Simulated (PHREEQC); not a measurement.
Part of a PHREEQC output (ion-association model, phreeqc.dat) (species under 1e-09 mol/kgw left out):

```
Initial solution 1.

-----------------------------Solution composition------------------------------

	Elements           Molality       Moles

	Al                5.771e-05   5.771e-05
	Br                2.816e-05   2.816e-05
	Ca                1.619e-02   1.619e-02
	Cl                1.613e-02   1.613e-02  Charge balance
	Cu(2)             4.316e-04   4.316e-04
	K                 2.048e-04   2.048e-04
	Mg                2.892e-03   2.892e-03
	Na                2.989e-02   2.989e-02
	S(6)              2.667e-02   2.667e-02

----------------------------Description of solution----------------------------

                                       pH  =   4.030
                                       pe  =  11.300
    Specific Conductance (µS/cm,  20°C)  = 4912
                        Density (g/cm³)  =   1.00241
                               Volume (L)  =   1.00217
                        Activity of water  =   0.999
                 Ionic strength (mol/kgw)  =   8.632e-02
                       Mass of water (kg)  =   1.000e+00
                 Total alkalinity (eq/kg)  =  -1.919e-04
                       Temperature (°C)  =  20.00
                  Electrical balance (eq)  =   1.527e-16
 Percent error, 100*(Cat-|An|)/(Cat+|An|)  =   0.00
                               Iterations  =   9
                                  Total H  = 1.110126e+02
                                  Total O  = 5.561288e+01

----------------------------Distribution of species----------------------------

                                               Log       Log       Log    mole V
   Species          Molality    Activity  Molality  Activity     Gamma  cm³/mol

   H+              1.121e-04   9.333e-05    -3.950    -4.030    -0.080      0.00
   H2O             5.551e+01   9.986e-01     1.744    -0.001     0.000     18.05
Al            5.771e-05
   AlSO4+          4.057e-05   3.195e-05    -4.392    -4.496    -0.104     (0)
   Al(SO4)2-       9.252e-06   7.287e-06    -5.034    -5.137    -0.104     (0)
   Al+3            7.608e-06   1.461e-06    -5.119    -5.835    -0.716    -40.87
   AlOH+2          2.751e-07   1.118e-07    -6.560    -6.952    -0.391    -26.99
   Al(OH)2+        7.490e-09   5.980e-09    -8.126    -8.223    -0.098     (0)
Br            2.816e-05
   Br-             2.816e-05   2.160e-05    -4.550    -4.666    -0.115     24.53
Ca            1.619e-02
   Ca+2            1.073e-02   4.402e-03    -1.969    -2.356    -0.387    -17.57
   CaSO4           5.455e-03   5.565e-03    -2.263    -2.255     0.009      7.30
   CaHSO4+         4.029e-06   3.187e-06    -5.395    -5.497    -0.102     (0)
Cl            1.613e-02
   Cl-             1.612e-02   1.256e-02    -1.793    -1.901    -0.109     18.14
   CuCl+           3.788e-06   2.959e-06    -5.422    -5.529    -0.107      2.29
   CuCl2           1.851e-08   1.889e-08    -7.732    -7.724     0.009     24.79
Cu(2)         4.316e-04
   Cu+2            2.674e-04   1.123e-04    -3.573    -3.950    -0.377    -25.98
   CuSO4           1.603e-04   1.635e-04    -3.795    -3.786     0.009     12.42
   CuCl+           3.788e-06   2.959e-06    -5.422    -5.529    -0.107      2.29
   CuCl2           1.851e-08   1.889e-08    -7.732    -7.724     0.009     24.79
   CuOH+           1.539e-08   1.202e-08    -7.813    -7.920    -0.107     (0)
K             2.048e-04
   K+              1.957e-04   1.520e-04    -3.708    -3.818    -0.110      9.05
   KSO4-           9.038e-06   7.216e-06    -5.044    -5.142    -0.098     34.20
Mg            2.892e-03
   Mg+2            1.771e-03   7.532e-04    -2.752    -3.123    -0.371    -21.02
   MgSO4           1.121e-03   1.144e-03    -2.950    -2.942     0.009      5.63
Na            2.989e-02
   Na+             2.886e-02   2.294e-02    -1.540    -1.639    -0.100     -1.39
   NaSO4-          1.030e-03   8.222e-04    -2.987    -3.085    -0.098     16.19
S(6)          2.667e-02
   SO4-2           1.875e-02   7.385e-03    -1.727    -2.132    -0.405     14.74
   CaSO4           5.455e-03   5.565e-03    -2.263    -2.255     0.009      7.30
   MgSO4           1.121e-03   1.144e-03    -2.950    -2.942     0.009      5.63
   NaSO4-          1.030e-03   8.222e-04    -2.987    -3.085    -0.098     16.19
   CuSO4           1.603e-04   1.635e-04    -3.795    -3.786     0.009     12.42
   HSO4-           7.611e-05   6.022e-05    -4.119    -4.220    -0.102     40.14
   AlSO4+          4.057e-05   3.195e-05    -4.392    -4.496    -0.104     (0)
   Al(SO4)2-       9.252e-06   7.287e-06    -5.034    -5.137    -0.104     (0)
   KSO4-           9.038e-06   7.216e-06    -5.044    -5.142    -0.098     34.20
   CaHSO4+         4.029e-06   3.187e-06    -5.395    -5.497    -0.102     (0)

------------------------------Saturation indices-------------------------------

  Phase               SI** log IAP   log K(293 K,   1 atm)

  Al(OH)3(a)       -4.88      6.25   11.13  Al(OH)3
  Alunite          -0.64     -1.41   -0.77  KAl3(SO4)2(OH)6
  Gibbsite         -2.14      6.25    8.40  Al(OH)3
  Gypsum            0.09     -4.49   -4.58  CaSO4:2H2O
  H2(g)           -30.70    -33.79   -3.09  H2
  H2O(g)           -1.63     -0.00    1.63  H2O
  Halite           -5.11     -3.54    1.57  NaCl
  O2(g)           -23.59    -26.45   -2.85  O2
  Sylvite          -6.59     -5.72    0.87  KCl

**For a gas, SI = log10(fugacity). Fugacity = pressure * phi / 1 atm.
  For ideal gases, phi = 1.
```

### Question
What share of the Mg does its main species hold, and what mean charge does dissolved Mg carry?

### Answer
Mg+2 holds 61 % of the Mg; over all its species the charge per Mg is 1.22.

No solid was allowed to form. Examples of supersaturated solids here: Gypsum. Others may be too. Rows of some solids may be left out of the saturation table.
